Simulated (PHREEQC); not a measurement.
30 mol of Celestite (SrSO4) is brought to equilibrium with 1 kg of water, at 25 °C and several pressures. The system is closed to CO2. Solids allowed: Celestite. Others were left out.

Base run: PHREEQC, Pitzer model, pitzer.dat. Each further column changes one thing. The table gives dissolved Sr (mol/kgw).

```tsv
P (atm)	base	temperature from 25 to 70 °C	temperature from 25 to 65 °C
1	0.000608	0.000437	0.000456
50	0.000643	0.000459	0.000479
100	0.000679	0.000482	0.000503
200	0.000752	0.000531	0.000554
300	0.000827	0.000583	0.000608
400	0.000902	0.000639	0.000666
500	0.000978	0.000699	0.000729
600	0.00105	0.000764	0.000795
800	0.00120	0.000906	0.000941
1000	0.00135	0.00107	0.00111
```

 Away from 25 °C the constants follow the database's enthalpies or fits; those with neither stay at their 25 °C values.
